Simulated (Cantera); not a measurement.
Cantera run:

```python
import numpy as np
import cantera as ct

gas_names = """
    C CF CF2 CF3 CF4 CH CHF3 CH2 CH2F2 CH3 CH3F CH4 C2 C2F2 C2F4 C2H C2HF C2H2,acetylene C2H2,vinylidene
    C2H3,vinyl C2H4 C2H5 C2H6 C3 C3H3,propargyl C3H4,allene C3H4,propyne C3H4,cyclo- C3H5,allyl
    C3H6,propylene C3H6,cyclo- C3H7,n-propyl C3H7,i-propyl C3H8 C4 C4H2 C4H4,1,3-cyclo- C4H6,butadiene
    C4H6,2-butyne C4H6,cyclo- C4H8,1-butene C4H8,cis2-buten C4H8,tr2-butene C4H8,isobutene C4H8,cyclo-
    C4H9,n-butyl C4H9,i-butyl C4H9,s-butyl C4H9,t-butyl C4H10,isobutane C4H10,n-butane C5 C5H6,1,3cyclo-
    C5H8,cyclo- C5H10,1-pentene C5H10,cyclo- C5H11,pentyl C5H11,t-pentyl C5H12,n-pentane C5H12,i-pentane
    CH3C(CH3)2CH3 C6H2 C6H5,phenyl C6H6 C6H10,cyclo- C6H12,1-hexene C6H12,cyclo- C6H13,n-hexyl
    C7H7,benzyl C7H8 C7H14,1-heptene C7H15,n-heptyl C7H16,n-heptane C8H8,styrene C8H10,ethylbenz
    C8H16,1-octene C8H17,n-octyl C8H18,isooctane C8H18,n-octane C9H19,n-nonyl C10H8,naphthale
    C10H21,n-decyl C12H9,o-bipheny C12H10,bipheny F F2 H HF H2 H2F2 H3F3 H4F4 H5F5 H6F6 H7F7
""".split()
cond_names = """
    C(gr) C6H6(L) C7H8(L) C8H18(L),n-octa
""".split()


def load(file, names, dense=False):
    # The tables refer to 1 bar. Condensed volumes are neglected.
    table = {s.name: s for s in ct.Species.list_from_file(file)}
    out = []
    for n in names:
        d = dict(table[n].input_data)
        d["thermo"] = dict(d["thermo"], **{"reference-pressure": 1e5})
        if dense:
            d["equation-of-state"] = {"model": "constant-volume", "density": "1e6 g/cm^3"}
        out.append(ct.Species.from_dict(d))
    return out


gas = ct.Solution(thermo="ideal-gas", species=load("nasa_gas.yaml", gas_names))
cond = {s.name: ct.Solution(thermo="fixed-stoichiometry", species=[s], name=s.name)
        for s in load("nasa_condensed.yaml", cond_names, dense=True)}
atoms = {
    'CH3F': {'C': 1, 'H': 3, 'F': 1},
    'CH4': {'C': 1, 'H': 4},
}
top_T = {'C(gr)': 4500}  # K; cautious upper limits of use, not melting points


def equilibrate(T, P, feed):
    n = {}
    for name, mol in feed.items():
        for a, k in atoms[name].items():
            n[a] = n.get(a, 0.0) + k * mol
    gas.TPX = T, P, n
    mass = sum(n.values()) * gas.mean_molecular_weight
    gas.equilibrate("TP")
    valid = [c for c in cond.values() if c.min_temp <= T <= top_T.get(c.name, c.max_temp)]
    mix = ct.Mixture([(gas, mass / gas.mean_molecular_weight)] + [(c, 0.0) for c in valid])
    mix.T, mix.P = T, P
    mix.equilibrate("TP", solver="vcs", rtol=1e-11, max_steps=5000)
    return mix


results = []
feed = {'CH3F': 1, 'CH4': 0.016}  # mol
T = 3323.15  # K
for P in [1, 4.2, 18, 75, 320, 1300, 5600, 24000, 100000]:
    mix = equilibrate(T, P, feed)
    results.append((T, P, feed, dict(zip(mix.species_names, mix.species_moles))))

top = {s: max(r[3][s] / sum(r[3][g] for g in gas_names) for r in results) for s in gas_names}
cols = sorted((s for s in top if top[s] > 0.0001), key=lambda s: -top[s])[:9]
seen = [c for c in cond_names if any(r[3].get(c, 0) > 1e-12 for r in results)]
print("log10 of partial pressures in bar; condensed amounts in mol")
print(f"{'P/Pa':>10s}" + "".join(f"{s[:9]:>10s}" for s in cols + seen))
for T, P, feed, n in results:
    ng = sum(n[g] for g in gas_names)
    print(f"{P:10.4g}" + "".join(f"{np.log10(max(n[s] / ng * P / 1e5, 1e-99)):10.3f}" for s in cols)
          + "".join(f"{n.get(c, 0):10.4g}" for c in seen))
```

Result:

```
log10 of partial pressures in bar; condensed amounts in mol
      P/Pa         H        HF        H2         C         F        C3 C2H2,acet        C2       C2H     C(gr)
         1    -5.220    -8.124    -9.615    -5.701    -5.707    -9.990   -15.674    -8.346   -11.863         0
       4.2    -4.596    -6.882    -8.368    -5.083    -5.088    -8.138   -13.192    -7.111   -10.005         0
        18    -3.963    -5.632    -7.101    -4.484    -4.472    -6.339   -10.726    -5.912    -8.172         0
        75    -3.337    -4.442    -5.849    -3.999    -3.907    -4.886    -8.506    -4.943    -6.578         0
       320    -2.710    -3.369    -4.597    -3.651    -3.461    -3.840    -6.555    -4.246    -5.254         0
      1300    -2.130    -2.529    -3.437    -3.390    -3.201    -3.058    -4.874    -3.724    -4.152         0
      5600    -1.575    -1.780    -2.326    -3.161    -3.007    -2.372    -3.306    -3.267    -3.140         0
   2.4e+04    -1.081    -1.046    -1.338    -3.091    -2.767    -2.161    -2.178    -3.127    -2.506    0.5101
     1e+05    -0.678    -0.367    -0.531    -3.091    -2.492    -2.161    -1.371    -3.127    -2.102    0.6958
```

Cantera equilibrium calculation (NASA polynomials, part measured and part estimated; ideal gas, pure solids and liquids).
